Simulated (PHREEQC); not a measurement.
Predominance of Pb at 40 °C: total Pb 0.0003 mol/kgw, in an inert sodium salt; pH is set by adding NaOH or an inert acid, and the ionic strength runs from 0.0025 to 0.53 mol/kgw over the map. No CO2 enters from the air. The second axis is log10 of total S(6) in mol/kgw; Pb is present as Pb, under 0.21 atm of O2. Solids allowed: Litharge, Anglesite, Larnakite. Others were left out.  Each point names the form that holds most of the Pb.

Equilibrium calculation in PHREEQC: ion-association model, wateq4f.dat.

### Question
Which form predominates at each of these points? (1) pH 5, log total S(6) -5.9; (2) pH 5.67, log total S(6) -1.32; (3) pH 8.33, log total S(6) -1.73; (4) pH 3.67, log total S(6) -1.32; (5) pH 8.33, log total S(6) -3.4; (6) pH 3.67, log total S(6) -5.48.

### Answer
(1) Pb+2; (2) Anglesite (solid); (3) Larnakite (solid); (4) Anglesite (solid); (5) Larnakite (solid); (6) Pb+2.

Phases and species missing from the database can't appear, and slow reactions may keep a real system off this map. Constants without temperature data keep their 25 °C values here.
